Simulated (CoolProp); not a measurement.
The fluid at 293.15 K and 0.0123 MPa is compressed adiabatically to 0.0806 MPa with isentropic efficiency 0.6. The same conditions are run with several fluids, on thermodynamics alone (safety and materials aside).

Computed with CoolProp (reference Helmholtz-energy equation of state of each fluid (tetrahydrofuran: Fiedler 2023; carbonyl sulfide: Lemmon 2006; R1234yf: Lemmon 2022; n-butane: Bücker 2006; neopentane: Lemmon 2006)).

Q: Rank tetrahydrofuran, carbonyl sulfide, R1234yf, n-butane, neopentane by work (kJ/kg), highest first.

A: carbonyl sulfide (153), n-butane (141), tetrahydrofuran (116), neopentane (112), R1234yf (71.9)

```csv
fluid,final temperature (K),final density (kg/m³)
tetrahydrofuran,387.9,1.83
carbonyl sulfide,495.7,1.18
R1234yf,369.3,3.02
n-butane,370.4,1.54
neopentane,355.8,2.00
```
